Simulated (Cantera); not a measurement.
What does this Cantera script print?

```python
import numpy as np
import cantera as ct

gas_names = """
    C CH CH2 CH3 CH4 CN C2 C2H C2H2,acetylene C2H2,vinylidene C2H3,vinyl CH3CN C2H4 C2H5 C2H6 CCN CNC
    C2N2 C3 C3H3,propargyl C3H4,allene C3H4,propyne C3H4,cyclo- C3H5,allyl C3H6,propylene C3H6,cyclo-
    C3H7,n-propyl C3H7,i-propyl C3H8 C4 C4H2 C4H4,1,3-cyclo- C4H6,butadiene C4H6,2-butyne C4H6,cyclo-
    C4H8,1-butene C4H8,cis2-buten C4H8,tr2-butene C4H8,isobutene C4H8,cyclo- C4H9,n-butyl C4H9,i-butyl
    C4H9,s-butyl C4H9,t-butyl C4H10,isobutane C4H10,n-butane C4N2 C5 C5H6,1,3cyclo- C5H8,cyclo-
    C5H10,1-pentene C5H10,cyclo- C5H11,pentyl C5H11,t-pentyl C5H12,n-pentane C5H12,i-pentane
    CH3C(CH3)2CH3 C6H2 C6H5,phenyl C6H6 C6H10,cyclo- C6H12,1-hexene C6H12,cyclo- C6H13,n-hexyl
    C7H7,benzyl C7H8 C7H14,1-heptene C7H15,n-heptyl C7H16,n-heptane C8H8,styrene C8H10,ethylbenz
    C8H16,1-octene C8H17,n-octyl C8H18,isooctane C8H18,n-octane C9H19,n-nonyl C10H8,naphthale
    C10H21,n-decyl C12H9,o-bipheny C12H10,bipheny H HCN HCCN HNC H2 N NH NH2 NH3 N2 N2H2 N2H4 Ti
""".split()
cond_names = """
    C(gr) C6H6(L) C7H8(L) C8H18(L),n-octa Ti(a) Ti(b) Ti(L) TiC(s) TiC(L) TiN(s) TiN(L)
""".split()


def load(file, names, dense=False):
    # The tables refer to 1 bar. Condensed volumes are neglected.
    table = {s.name: s for s in ct.Species.list_from_file(file)}
    out = []
    for n in names:
        d = dict(table[n].input_data)
        d["thermo"] = dict(d["thermo"], **{"reference-pressure": 1e5})
        if dense:
            d["equation-of-state"] = {"model": "constant-volume", "density": "1e6 g/cm^3"}
        out.append(ct.Species.from_dict(d))
    return out


gas = ct.Solution(thermo="ideal-gas", species=load("nasa_gas.yaml", gas_names))
cond = {s.name: ct.Solution(thermo="fixed-stoichiometry", species=[s], name=s.name)
        for s in load("nasa_condensed.yaml", cond_names, dense=True)}
atoms = {
    'Ti(NMe2)4': {'Ti': 1, 'C': 8, 'H': 24, 'N': 4},
    'C3H8': {'C': 3, 'H': 8},
}
top_T = {'C(gr)': 4500}  # K; cautious upper limits of use, not melting points


def equilibrate(T, P, feed):
    n = {}
    for name, mol in feed.items():
        for a, k in atoms[name].items():
            n[a] = n.get(a, 0.0) + k * mol
    gas.TPX = T, P, n
    mass = sum(n.values()) * gas.mean_molecular_weight
    gas.equilibrate("TP")
    valid = [c for c in cond.values() if c.min_temp <= T <= top_T.get(c.name, c.max_temp)]
    mix = ct.Mixture([(gas, mass / gas.mean_molecular_weight)] + [(c, 0.0) for c in valid])
    mix.T, mix.P = T, P
    mix.equilibrate("TP", solver="vcs", rtol=1e-11, max_steps=5000)
    return mix


results = []
feed = {'Ti(NMe2)4': 1, 'C3H8': 1.5}  # mol
P = 9200  # Pa
for T in [1323, 1348, 1373, 1398, 1423, 1448, 1473, 1498, 1523, 1548]:
    mix = equilibrate(T, P, feed)
    results.append((T, P, feed, dict(zip(mix.species_names, mix.species_moles))))
    x = sorted(zip(gas.X, gas.species_names), reverse=True)
    print(f"T = {T:g} K  P = {P:g} Pa  gas = {mix.phase_moles(0):.4g} mol")
    print("   x: " + "  ".join(f"{s} {v:.3e}" for v, s in x if v > 0.0001))
    print("   condensed (mol): " + ("  ".join(f"{mix.phase(i).name} {mix.phase_moles(i):.4g}"
          for i in range(1, mix.n_phases) if mix.phase_moles(i) > 1e-12) or "none"))
```

It prints:

```
T = 1323 K  P = 9200 Pa  gas = 19.49 mol
   x: H2 9.225e-01  N2 7.693e-02  CH4 5.322e-04
   condensed (mol): C(gr) 12.49  TiN(s) 1
T = 1348 K  P = 9200 Pa  gas = 19.49 mol
   x: H2 9.225e-01  N2 7.691e-02  CH4 4.568e-04
   condensed (mol): C(gr) 12.49  TiN(s) 1
T = 1373 K  P = 9200 Pa  gas = 19.49 mol
   x: H2 9.226e-01  N2 7.690e-02  CH4 3.943e-04  HCN 1.057e-04
   condensed (mol): C(gr) 12.49  TiN(s) 1
T = 1398 K  P = 9200 Pa  gas = 19.49 mol
   x: H2 9.226e-01  N2 7.688e-02  CH4 3.421e-04  HCN 1.300e-04
   condensed (mol): C(gr) 12.49  TiN(s) 1
T = 1423 K  P = 9200 Pa  gas = 19.49 mol
   x: H2 9.227e-01  N2 7.686e-02  CH4 2.983e-04  HCN 1.588e-04
   condensed (mol): C(gr) 12.49  TiN(s) 1
T = 1448 K  P = 9200 Pa  gas = 19.5 mol
   x: H2 9.227e-01  N2 7.684e-02  CH4 2.613e-04  HCN 1.925e-04
   condensed (mol): C(gr) 12.49  TiN(s) 1
T = 1473 K  P = 9200 Pa  gas = 19.5 mol
   x: H2 9.227e-01  N2 7.682e-02  HCN 2.318e-04  CH4 2.300e-04
   condensed (mol): C(gr) 12.49  TiN(s) 1
T = 1498 K  P = 9200 Pa  gas = 19.66 mol
   x: H2 9.149e-01  N2 8.457e-02  HCN 2.899e-04  CH4 1.998e-04
   condensed (mol): C(gr) 12.16  TiC(s) 0.3316  TiN(s) 0.6684
T = 1523 K  P = 9200 Pa  gas = 20 mol
   x: H2 8.995e-01  N2 9.982e-02  HCN 3.717e-04  CH4 1.714e-04
   condensed (mol): C(gr) 11.49  TiC(s) 1
T = 1548 K  P = 9200 Pa  gas = 20 mol
   x: H2 8.995e-01  N2 9.979e-02  HCN 4.396e-04  CH4 1.527e-04
   condensed (mol): C(gr) 11.49  TiC(s) 1
```

Method: chemical equilibrium by Gibbs-energy minimisation in Cantera with the NASA 1993 tables (ideal gas, pure condensed phases). The feed counts by its element totals alone. Mutual solubility and eutectic melting of coexisting phases are not modelled. TiN, TiC: taken at fixed stoichiometry. Condensed phases not in the tables: solid solutions among these carbides, nitrides and lower oxides.
